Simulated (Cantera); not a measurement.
# Ti(NMe₂)₄ + C₃H₈ + N₂ (titanium nitride, carbide and oxide coatings)

Feed: 1 mol Ti(NMe₂)₄, 0.094 mol C₃H₈, 6.8 mol N₂, at 44.0 mbar.

These are equilibrium values from Cantera (NASA tables, ideal gas, pure condensed phases), not measurements of a reactor. Candidate condensed phases: C, C₆H₆, C₇H₈, C₈H₁₈, Ti, TiC, TiN; 93 gas species. The feed counts by its element totals alone. TiN, TiC: taken at fixed stoichiometry. Condensed phases not in the tables: solid solutions among these carbides, nitrides and lower oxides. Equilibrium is a limit: real reactors are often held back by kinetics, nucleation or transport.

From 1075 K to 1525 K the condensed part is C(graphite) + TiN(s). From 1575 K to 1675 K the condensed part is C(graphite) + TiC(s).

```csv
T (K),log p H₂,log p N₂,log p HCN,log p CH₄,log p H,log p HNC,n C(graphite),n TiN(s),n TiC(s)
1075,-1.58,-1.75,-6.47,-4.51,-8.62,-9.08,8.27,1.00,0
1125,-1.58,-1.75,-6.18,-4.70,-8.14,-8.66,8.27,1.00,0
1175,-1.58,-1.75,-5.92,-4.88,-7.70,-8.27,8.28,1.00,0
1225,-1.58,-1.75,-5.68,-5.04,-7.30,-7.92,8.28,1.00,0
1275,-1.58,-1.75,-5.45,-5.19,-6.92,-7.60,8.28,1.00,0
1325,-1.58,-1.75,-5.25,-5.33,-6.58,-7.30,8.28,1.00,0
1375,-1.58,-1.75,-5.06,-5.46,-6.25,-7.03,8.28,1.00,0
1425,-1.58,-1.75,-4.88,-5.58,-5.96,-6.77,8.27,1.00,0
1475,-1.58,-1.75,-4.72,-5.70,-5.68,-6.53,8.27,1.00,0
1525,-1.58,-1.75,-4.57,-5.80,-5.42,-6.31,8.27,1.00,0
1575,-1.59,-1.74,-4.42,-5.92,-5.18,-6.09,7.26,0,1.00
1625,-1.59,-1.74,-4.29,-6.01,-4.95,-5.90,7.26,0,1.00
1675,-1.59,-1.74,-4.16,-6.10,-4.73,-5.71,7.25,0,1.00
```
log p: log10 of the partial pressure in bar; n: condensed amount in mol.
